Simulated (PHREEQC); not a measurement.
Model water analysis in mg/kgw, 40 °C, pH 6.42:

```csv
constituent,mg/kgw
Na,1640
K,136
Ca,119
Mg,407
Cl,3180
S(6) as SO4,1100
Alkalinity as HCO3,9.59
Ba,2.04
Si as SiO2,7.4
Br,0.921
B,14.7
```

Valence states are taken as typed.

The numbers come from PHREEQC with the Pitzer model, pitzer.dat.

```json
{
 "ionic_strength": "0.145 mol/kgw",
 "specific_conductance": "15200 µS/cm",
 "density": "0.997 g/cm³",
 "osmotic_coefficient": "0.886",
 "charge_balance_error": "0.7 %"
}
```

| species | molality | activity | log γ |
|---|---|---|---|
| Cl- | 0.0897 | 0.0662 | -0.132 |
| Na+ | 0.0713 | 0.0544 | -0.117 |
| Mg+2 | 0.0167 | 0.00524 | -0.505 |
| SO4-2 | 0.0115 | 0.00258 | -0.646 |
| K+ | 0.00348 | 0.00261 | -0.125 |
| Ca+2 | 0.00297 | 0.000845 | -0.546 |
| B(OH)3 | 0.00136 | 0.00136 | 0.001 |
| HCO3- | 0.000154 | 0.000118 | -0.113 |
| H4SiO4 | 0.000123 | 0.000125 | 0.006 |
| CO2 | 8.57e-5 | 8.75e-5 | 0.009 |
| Ba+2 | 1.49e-5 | 4.41e-6 | -0.528 |
| Br- | 1.15e-5 | 8.58e-6 | -0.128 |
| B(OH)4- | 3.09e-6 | 2.05e-6 | -0.177 |
| H+ | 4.94e-7 | 3.80e-7 | -0.114 |

No solid was allowed to form. The solution is supersaturated, for example in Barite, so a real one may precipitate; this is no full list. Species that the database lacks are ignored. Away from 25 °C the constants follow the database's enthalpies or fits; those with neither stay at their 25 °C values.
